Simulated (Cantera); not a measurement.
Feed: 1 mol C2H6, 3.1 mol H2O, 87 mol H2, 0.045 mol NH3, equilibrated at 552 °C and 143 Torr.

These are equilibrium values from Cantera (NASA tables, ideal gas, pure condensed phases), not measurements of a reactor. Candidate condensed phases: C, C6H6, C7H8, C8H18, H2O; 136 gas species. The numbers say what is thermodynamically allowed, not how fast it happens.

Base state: H2 0.946, H2O 0.0316, CH4 0.0198, CO 0.00180, N2 0.000243, CO2 0.000214 (mole fractions); condensed: gas only.

Q: What changes in the equilibrium state with this change: C2H6 replaced by acetone?

A: 
```
species    before     after
-------  --------  --------
H2          0.946     0.926
H2O        0.0316    0.0404
CH4        0.0198    0.0289
CO2      0.000214  0.000555
CO        0.00180   0.00356
N2       0.000243  0.000244
```
The feed counts by its element totals alone.

Q: What changes in the equilibrium state with this change: H2 from 87 to 3.7 mol?

A: 
| species | before | after |
|---|---|---|
| H2 | 0.946 | 0.677 |
| H2O | 0.0316 | 0.129 |
| CO | 0.00180 | 0.0719 |
| CO2 | 0.000214 | 0.0488 |
| CH4 | 0.0198 | 0.0716 |
| N2 | 0.000243 | 0.00216 |
| NH3 | 6.37e-6 | 1.15e-5 |

Q: What changes in the equilibrium state with this change: H2 from 87 to 25 mol?

A: 
```csv
species,before,after
H2,0.946,0.855
H2O,0.0316,0.0785
CH4,0.0198,0.0469
CO,0.00180,0.0143
CO2,0.000214,0.00469
N2,0.000243,0.000737
```
